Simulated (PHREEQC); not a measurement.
Part of a PHREEQC output (ion-association model, wateq4f.dat) (species under 1e-09 mol/kgw left out):

```
Initial solution 1.

-----------------------------Solution composition------------------------------

	Elements           Molality       Moles

	As(5)             2.200e-02   2.200e-02
	Na                1.200e-02   1.200e-02

----------------------------Description of solution----------------------------

                                       pH  =   2.573      Charge balance
                                       pe  =   4.000
                        Activity of water  =   0.999
                 Ionic strength (mol/kgw)  =   1.497e-02
                       Mass of water (kg)  =   1.000e+00
                 Total alkalinity (eq/kg)  =  -1.000e-02
                       Temperature (°C)  =  25.00
                  Electrical balance (eq)  =   2.374e-11
 Percent error, 100*(Cat-|An|)/(Cat+|An|)  =   0.00
                               Iterations  =   9
                                  Total H  = 1.110664e+02
                                  Total O  = 5.559422e+01

----------------------------Distribution of species----------------------------

                                               Log       Log       Log    mole V
   Species          Molality    Activity  Molality  Activity     Gamma  cm³/mol

   H+              2.969e-03   2.671e-03    -2.527    -2.573    -0.046      0.00
   H2O             5.551e+01   9.994e-01     1.744    -0.000     0.000     18.07
As(5)         2.200e-02
   H2AsO4-         1.497e-02   1.324e-02    -1.825    -1.878    -0.053     (0)
   H3AsO4          7.032e-03   7.056e-03    -2.153    -2.151     0.001     (0)
   HAsO4-2         5.602e-07   3.429e-07    -6.252    -6.465    -0.213     (0)
Na            1.200e-02
   Na+             1.200e-02   1.063e-02    -1.921    -1.973    -0.053     (0)

------------------------------Saturation indices-------------------------------

  Phase               SI** log IAP   log K(298 K,   1 atm)

  As2O5(cr)       -12.53     -4.30    8.23  As2O5
  H2(g)           -13.15    -16.30   -3.15  H2
  H2O(g)           -1.51     -0.00    1.51  H2O
  O2(g)           -56.90    -59.79   -2.89  O2

**For a gas, SI = log10(fugacity). Fugacity = pressure * phi / 1 atm.
  For ideal gases, phi = 1.
```

Question: What share of the As does its main species hold, and what mean charge does dissolved As carry?

Answer: H2AsO4- holds 68 % of the As; over all its species the charge per As is -0.68.

No solid was allowed to form. Complexes and solids missing from the database can't appear. Rows of some solids may be left out of the saturation table. The pe isn't typed and stays at its default of 4, so the indices of metals, sulfur and redox gases mean little.
